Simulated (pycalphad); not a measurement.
An equivalent pycalphad script:

```python
from pycalphad import Database, equilibrium, calculate, variables as v
import numpy as np
db = Database('COST507.tdb')
comps = ['AL', 'SI', 'C', 'VA']
phases = ['AL4C3', 'AL4SIC4', 'AL8SIC7', 'CSI', 'DIAMOND_A4', 'FCC_A1', 'GRAPHITE', 'LIQUID']
eq = equilibrium(db, comps, phases, {v.X('SI'): 0.0929, v.X('C'): 0.021, v.T: np.arange(1850, 499, -25), v.P: 101325, v.N: 1}, output=['HM', 'SM'])
```

Computed with pycalphad from the COST 507 light-alloy database (1999), at 1 atm. These are 1990s assessments: newer ones move some temperatures and phases. Amounts are mole fractions of atoms.

Results at three of the temperatures:

```
T = 1750.00 K, P = 101325 Pa, N = 1 mol of atoms
G = -107054 J/mol, H = 54739 J/mol, S = 92.45 J/(mol K)  (SER reference)
chemical potentials (J/mol): Al -106778, Si -118841, C -66600
phase             fraction      x(Al)      x(Si)       x(C)
LIQUID              0.9551     0.9011     0.0970     0.0019
AL4C3               0.0449     0.5660     0.0054     0.4286
```

```
T = 1175.00 K, P = 101325 Pa, N = 1 mol of atoms
G = -57382 J/mol, H = 36277 J/mol, S = 79.71 J/(mol K)  (SER reference)
chemical potentials (J/mol): Al -57075, Si -57589, C -69400
phase             fraction      x(Al)      x(Si)       x(C)
LIQUID              0.9520     0.9056     0.0944   3.61e-07
AL8SIC7             0.0480     0.5000     0.0625     0.4375
```

```
T = 875.00 K, P = 101325 Pa, N = 1 mol of atoms
G = -34773 J/mol, H = 26990 J/mol, S = 70.59 J/(mol K)  (SER reference)
chemical potentials (J/mol): Al -34520, Si -28454, C -73437
phase             fraction      x(Al)      x(Si)       x(C)
LIQUID              0.9528     0.9080     0.0920    4.7e-11
AL4SIC4             0.0472     0.4444     0.1111     0.4444
```

Changes of the phase set, refined by bisection:

```
T (°C)                    phases above                   phases below
-------  -----------------------------  -----------------------------
1283.1                  AL4C3 + LIQUID       AL4C3 + AL8SIC7 + LIQUID
1266.8        AL4C3 + AL8SIC7 + LIQUID               AL8SIC7 + LIQUID
717.5                 AL8SIC7 + LIQUID     AL4SIC4 + AL8SIC7 + LIQUID
691.0       AL4SIC4 + AL8SIC7 + LIQUID               AL4SIC4 + LIQUID
598.9                 AL4SIC4 + LIQUID      AL4SIC4 + FCC_A1 + LIQUID
577.0        AL4SIC4 + FCC_A1 + LIQUID  AL4SIC4 + DIAMOND_A4 + FCC_A1
425 ± 1  AL4SIC4 + DIAMOND_A4 + FCC_A1  AL8SIC7 + DIAMOND_A4 + FCC_A1
```

Database names, with the compositions (at.%) that they take in these runs: AL4C3: Al 57 C 43 Si 0; AL8SIC7: Al 50 C 44 Si 6; AL4SIC4: Al 44 C 44 Si 11. FCC_A1 is fcc; DIAMOND_A4 is diamond (Si).
